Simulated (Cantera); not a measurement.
Source: NASA polynomial tables (part measured, part estimated), evaluated in Cantera. Values are per mole of reaction as written; species without (g) are pure solids or liquids, kept so even where they would boil at 1 bar. VN, VO: taken at fixed stoichiometry.

VO₂(g) + VN → 2 VO + N(g), with ΔH° = 59.0 kJ and ΔS° = -70.9 J/K at 300 K.

Q: How far is the shortcut ΔG° ≈ ΔH°(300 K) − T·ΔS°(300 K) from the full temperature-dependent value at 550, 700, 850, 1000, 1150, 1300, 1450, 1600, 1750, 1900 K?

A: 
| T (K) | shortcut (kJ) | full (kJ) | difference (kJ) | difference in log10 K |
|---|---|---|---|---|
| 550 | 98.0 | 95.5 | 2.4 | -0.23 |
| 700 | 108.6 | 103.0 | 5.6 | -0.41 |
| 850 | 119.2 | 109.6 | 9.6 | -0.59 |
| 1000 | 129.9 | 115.4 | 14.4 | -0.75 |
| 1150 | 140.5 | 120.5 | 20.0 | -0.91 |
| 1300 | 151.2 | 124.9 | 26.3 | -1.06 |
| 1450 | 161.8 | 128.6 | 33.2 | -1.20 |
| 1600 | 172.4 | 131.7 | 40.7 | -1.33 |
| 1750 | 183.1 | 134.2 | 48.9 | -1.46 |
| 1900 | 193.7 | 136.1 | 57.6 | -1.58 |
The shortcut ignores the heat-capacity change of the reaction.
